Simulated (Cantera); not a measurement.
A closed system holds: 1 mol CHF3, 17 mol H2, 0.033 mol Si, equilibrated at 1.00 Torr.

Equilibrium computed with Cantera from the NASA thermochemical tables; the gas is ideal and each condensed phase is pure. Candidate condensed phases: C, C6H6, C7H8, C8H18, Si, SiC; 130 gas species. Ions and electrons are included (thermal ionisation). Equilibrium is a limit: real reactors are often held back by kinetics, nucleation or transport. All values below are at 4000 K.

Base state: H 0.896, F 0.0755, C 0.0256, HF 0.00147, Si 0.000735, H2 0.000421, e- 0.000111, Si+ 0.000111 (mole fractions); condensed: gas only.

Question: What changes in the equilibrium state with this change: CHF3 replaced by CH3F?

Answer: 
```tsv
species	before	after
H	0.896	0.947
C	0.0256	0.0256
F	0.0755	0.0251
HF	0.00147	0.000516
Si	0.000735	0.000735
CF	2.18e-5	7.24e-6
H2	0.000421	0.000471
C2	2.33e-5	2.33e-5
```
